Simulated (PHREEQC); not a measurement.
PHREEQC input (ion-association model, wateq4f.dat):

```
SOLUTION 1
  temp 4.2
  units mol/kgw
  pH 7 charge
  Cl 0.0684
  Pb 0.0042
  Na 0.06
  N(5) 0.2
  Zn 0.1
END
```

Output (species under 1e-08 mol/kgw left out):

```
Initial solution 1.

-----------------------------Solution composition------------------------------

	Elements           Molality       Moles

	Cl                6.840e-02   6.840e-02
	N(5)              2.000e-01   2.000e-01
	Na                6.000e-02   6.000e-02
	Pb                4.200e-03   4.200e-03
	Zn                1.000e-01   1.000e-01

----------------------------Description of solution----------------------------

                                       pH  =   5.158      Charge balance
                                       pe  =   4.000
                        Activity of water  =   0.993
                 Ionic strength (mol/kgw)  =   3.642e-01
                       Mass of water (kg)  =   1.000e+00
                 Total alkalinity (eq/kg)  =  -1.414e-16
                       Temperature (°C)  =   4.20
                  Electrical balance (eq)  =   1.539e-15
 Percent error, 100*(Cat-|An|)/(Cat+|An|)  =   0.00
                               Iterations  =   7
                                  Total H  = 1.110125e+02
                                  Total O  = 5.610623e+01

----------------------------Distribution of species----------------------------

                                               Log       Log       Log    mole V
   Species          Molality    Activity  Molality  Activity     Gamma  cm³/mol

   H+              8.897e-06   6.944e-06    -5.051    -5.158    -0.108      0.00
   H2O             5.551e+01   9.927e-01     1.744    -0.003     0.000     18.02
Cl            6.840e-02
   Cl-             6.558e-02   4.422e-02    -1.183    -1.354    -0.171     (0)
   ZnCl+           1.815e-03   1.236e-03    -2.741    -2.908    -0.167     (0)
   PbCl+           7.744e-04   5.716e-04    -3.111    -3.243    -0.132     (0)
   PbCl2           5.594e-05   6.083e-05    -4.252    -4.216     0.036     (0)
   ZnCl2           4.810e-05   5.231e-05    -4.318    -4.281     0.036     (0)
   ZnOHCl          5.358e-06   5.827e-06    -5.271    -5.235     0.036     (0)
   ZnCl3-          3.333e-06   2.270e-06    -5.477    -5.644    -0.167     (0)
   PbCl3-          2.522e-06   1.861e-06    -5.598    -5.730    -0.132     (0)
   ZnCl4-2         1.683e-07   4.213e-08    -6.774    -7.375    -0.601     (0)
   PbCl4-2         1.117e-07   3.317e-08    -6.952    -7.479    -0.527     (0)
N(5)          2.000e-01
   NO3-            1.985e-01   1.289e-01    -0.702    -0.890    -0.188     (0)
   PbNO3+          1.460e-03   1.078e-03    -2.836    -2.967    -0.132     (0)
Na            6.000e-02
   Na+             6.000e-02   4.351e-02    -1.222    -1.361    -0.140     (0)
Pb            4.200e-03
   Pb+2            1.904e-03   5.652e-04    -2.720    -3.248    -0.527     (0)
   PbNO3+          1.460e-03   1.078e-03    -2.836    -2.967    -0.132     (0)
   PbCl+           7.744e-04   5.716e-04    -3.111    -3.243    -0.132     (0)
   PbCl2           5.594e-05   6.083e-05    -4.252    -4.216     0.036     (0)
   PbCl3-          2.522e-06   1.861e-06    -5.598    -5.730    -0.132     (0)
   PbOH+           2.135e-06   1.576e-06    -5.671    -5.803    -0.132     (0)
   Pb2OH+3         3.065e-07   1.994e-08    -6.514    -7.700    -1.187     (0)
   PbCl4-2         1.117e-07   3.317e-08    -6.952    -7.479    -0.527     (0)
Zn            1.000e-01
   Zn+2            9.813e-02   2.783e-02    -1.008    -1.555    -0.547     (0)
   ZnCl+           1.815e-03   1.236e-03    -2.741    -2.908    -0.167     (0)
   ZnCl2           4.810e-05   5.231e-05    -4.318    -4.281     0.036     (0)
   ZnOHCl          5.358e-06   5.827e-06    -5.271    -5.235     0.036     (0)
   ZnCl3-          3.333e-06   2.270e-06    -5.477    -5.644    -0.167     (0)
   ZnOH+           1.084e-06   8.002e-07    -5.965    -6.097    -0.132     (0)
   ZnCl4-2         1.683e-07   4.213e-08    -6.774    -7.375    -0.601     (0)

------------------------------Saturation indices-------------------------------

  Phase               SI** log IAP   log K(277 K,   1 atm)

  Cotunnite        -0.88     -5.96   -5.08  PbCl2
  H2(g)           -18.32    -21.37   -3.05  H2
  H2O(g)           -2.09     -0.00    2.09  H2O
  Halite           -4.25     -2.72    1.53  NaCl
  Litharge         -6.55      7.07   13.62  PbO
  Massicot         -6.77      7.07   13.83  PbO
  Minium          -39.83     39.51   79.34  Pb3O4
  O2(g)           -54.16    -56.86   -2.71  O2
  Pb(OH)2          -1.86      7.06    8.92  Pb(OH)2
  Pb2O(OH)2       -12.07     14.13   26.20  PbO:Pb(OH)2
  Pb2O3           -28.59     32.45   61.04  Pb2O3
  PbMetal         -15.50    -11.25    4.25  Pb
  PbO:0.3H2O       -5.92      7.06   12.98  PbO:0.33H2O
  Plattnerite     -27.81     25.38   53.19  PbO2
  Zincite(c)       -3.58      8.76   12.34  ZnO
  Zn(NO3)2:6H2O    -6.49     -3.35    3.14  Zn(NO3)2:6H2O
  Zn(OH)2-a        -3.69      8.76   12.45  Zn(OH)2
  Zn(OH)2-b        -2.99      8.76   11.75  Zn(OH)2
  Zn(OH)2-c        -3.44      8.76   12.20  Zn(OH)2
  Zn(OH)2-e        -2.74      8.76   11.50  Zn(OH)2
  Zn(OH)2-g        -2.95      8.76   11.71  Zn(OH)2
  Zn2(OH)3Cl       -4.20     11.00   15.20  Zn2(OH)3Cl
  Zn5(OH)8Cl2      -7.74     30.76   38.50  Zn5(OH)8Cl2
  ZnCl2           -12.26     -4.26    7.99  ZnCl2
  ZnMetal         -37.33     -9.56   27.78  Zn
  ZnO(a)           -2.55      8.76   11.31  ZnO

**For a gas, SI = log10(fugacity). Fugacity = pressure * phi / 1 atm.
  For ideal gases, phi = 1.
```

This is a speciation only: nothing precipitates in the calculation. Species that the database lacks are ignored. Away from 25 °C the constants follow the database's enthalpies or fits; those with neither stay at their 25 °C values. Rows of some solids may be left out of the saturation table. The pe isn't typed and stays at its default of 4, so the indices of metals, sulfur and redox gases mean little. Solids whose constants lack an enthalpy keep their 25 °C log K in the table.
